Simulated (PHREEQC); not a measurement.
Part of a PHREEQC output (ion-association model, phreeqc.dat) (species under 1e-09 mol/kgw left out):

```
Initial solution 1.

-----------------------------Solution composition------------------------------

	Elements           Molality       Moles

	Cl                1.020e-01   1.020e-01
	Na                2.600e-01   2.600e-01
	S(6)              1.300e-01   1.300e-01
	Sr                5.100e-02   5.100e-02

----------------------------Description of solution----------------------------

                                       pH  =   7.187      Charge balance
                                       pe  =   4.000
    Specific Conductance (µS/cm,  25°C)  = 23625
                        Density (g/cm³)  =   1.01975
                               Volume (L)  =   1.00667
                        Activity of water  =   0.992
                 Ionic strength (mol/kgw)  =   4.012e-01
                       Mass of water (kg)  =   1.000e+00
                 Total alkalinity (eq/kg)  =   1.149e-16
                       Temperature (°C)  =  25.00
                  Electrical balance (eq)  =   1.274e-10
 Percent error, 100*(Cat-|An|)/(Cat+|An|)  =   0.00
                               Iterations  =   7
                                  Total H  = 1.110124e+02
                                  Total O  = 5.602622e+01

----------------------------Distribution of species----------------------------

                                               Log       Log       Log    mole V
   Species          Molality    Activity  Molality  Activity     Gamma  cm³/mol

   OH-             2.374e-07   1.544e-07    -6.624    -6.811    -0.187     -3.10
   H+              8.422e-08   6.501e-08    -7.075    -7.187    -0.112      0.00
   H2O             5.551e+01   9.916e-01     1.744    -0.004     0.000     18.07
Cl            1.020e-01
   Cl-             1.020e-01   6.782e-02    -0.991    -1.169    -0.177     18.62
Na            2.600e-01
   Na+             2.373e-01   1.712e-01    -0.625    -0.767    -0.142     -0.71
   NaSO4-          2.271e-02   1.600e-02    -1.644    -1.796    -0.152     19.36
S(6)          1.300e-01
   SO4-2           8.319e-02   1.865e-02    -1.080    -1.729    -0.649     16.78
   SrSO4           2.410e-02   2.643e-02    -1.618    -1.578     0.040     24.24
   NaSO4-          2.271e-02   1.600e-02    -1.644    -1.796    -0.152     19.36
   HSO4-           1.614e-07   1.179e-07    -6.792    -6.929    -0.136     40.81
Sr            5.100e-02
   Sr+2            2.690e-02   7.267e-03    -1.570    -2.139    -0.568    -16.73
   SrSO4           2.410e-02   2.643e-02    -1.618    -1.578     0.040     24.24
   SrOH+           8.186e-09   5.685e-09    -8.087    -8.245    -0.158     (0)

------------------------------Saturation indices-------------------------------

  Phase               SI** log IAP   log K(298 K,   1 atm)

  Celestite         2.79     -3.87   -6.66  SrSO4
  H2(g)           -22.42    -25.52   -3.10  H2
  H2O(g)           -1.51     -0.00    1.50  H2O
  Halite           -3.51     -1.94    1.57  NaCl
  O2(g)           -38.45    -41.34   -2.89  O2

**For a gas, SI = log10(fugacity). Fugacity = pressure * phi / 1 atm.
  For ideal gases, phi = 1.
```

What share of the Sr does its main species hold, and what mean charge does dissolved Sr carry?

Sr+2 holds 53 % of the Sr; over all its species the charge per Sr is 1.05.

Precipitation was switched off in this run. Saturation is exceeded, for instance for Celestite; the values hold only as long as no solid forms. Rows of some solids may be left out of the saturation table. The pe isn't typed and stays at its default of 4, so the indices of metals, sulfur and redox gases mean little.
